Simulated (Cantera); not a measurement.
Feed: 1 mol HMDSO, 0.11 mol CO2, 27 mol H2O.

Equilibrium computed with Cantera from the NASA thermochemical tables; the gas is ideal and each condensed phase is pure. Candidate condensed phases: C, C6H6, C7H8, C8H18, H2O, Si, SiC, SiO2; 123 gas species. The feed counts by its element totals alone. The tables hold silica as quartz up to 1696 K and as liquid above; real silica turns to tridymite and cristobalite and melts near 1996 K. Gases not in the tables: Si(OH)4. Rates play no part.

Q: What condenses at these points (T in K, P in Pa): (1923, 5); (2123, 85); (1323, 5900); (1023, 21); (1523, 5900)?

A: 
```csv
T (K),P in Pa,condensed phases,Si condensed (%)
1923,5,gas only,0.0
2123,85,gas only,0.0
1323,5900,SiO2,100.0
1023,21,SiO2,100.0
1523,5900,SiO2,100.0
```
